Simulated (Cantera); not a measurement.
Standard-state values (1 bar) from the NASA 1993 polynomials, evaluated with Cantera. Values are per mole of reaction as written; species without (g) are pure solids or liquids, kept so even where they would boil at 1 bar.

Question: Between 300 and 900 K, where is each reaction favourable under standard conditions?
- Cu₂O → CuO + Cu
- 4 Cu(OH)₂ + O₂(g) → 8 OH(g) + 2 Cu₂O
- 2 CuO + N₂O(g) → Cu₂O + 2 NO(g)

Answer: 
- Cu₂O → CuO + Cu: ΔG° is 20 kJ at 300 K and 28 kJ at 900 K; it stays positive (K < 1). ΔH° is 17 kJ and ΔS° -12 J/K at 900 K.
- 4 Cu(OH)₂ + O₂(g) → 8 OH(g) + 2 Cu₂O: ΔG° is 1470 kJ at 300 K and 886 kJ at 900 K; it stays positive (K < 1). ΔH° is 1727 kJ and ΔS° 935 J/K at 900 K.
- 2 CuO + N₂O(g) → Cu₂O + 2 NO(g): ΔG° is 180 kJ at 300 K and 58 kJ at 900 K; it stays positive (K < 1). ΔH° is 235 kJ and ΔS° 196 J/K at 900 K.
